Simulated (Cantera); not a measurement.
# Thermodynamics of carbon deposition, reforming and gasification, feed CH₃OH + NH₃

Input: 1 mol CH₃OH, 0.15 mol NH₃, at 16.5 Torr.

Method: chemical equilibrium by Gibbs-energy minimisation in Cantera with the NASA 1993 tables (ideal gas, pure condensed phases). Candidate condensed phases: C, C₆H₆, C₇H₈, C₈H₁₈, H₂O; 169 gas species. Ions and electrons are included (thermal ionisation). The numbers say what is thermodynamically allowed, not how fast it happens.

| T (K) | x H | x H₂ | x CO | x O | x C | x N₂ | x N |
|---|---|---|---|---|---|---|---|
| 2500 | 0.128 | 0.567 | 0.284 | 1.79e-7 | 2.51e-8 | 0.0213 | 2.87e-7 |
| 3000 | 0.520 | 0.239 | 0.224 | 8.33e-6 | 2.77e-6 | 0.0168 | 1.22e-5 |
| 3500 | 0.762 | 0.0366 | 0.187 | 0.000111 | 9.29e-5 | 0.0140 | 0.000177 |
| 4000 | 0.797 | 0.00551 | 0.181 | 0.00109 | 0.00103 | 0.0129 | 0.00136 |
| 4500 | 0.796 | 0.00117 | 0.173 | 0.00662 | 0.00648 | 0.0103 | 0.00616 |
| 5000 | 0.777 | 0.000321 | 0.148 | 0.0267 | 0.0265 | 0.00505 | 0.0159 |
x: gas mole fraction; nothing condenses.

From 2500 K to 5000 K nothing is condensed. The main C-bearing gas is CO throughout.
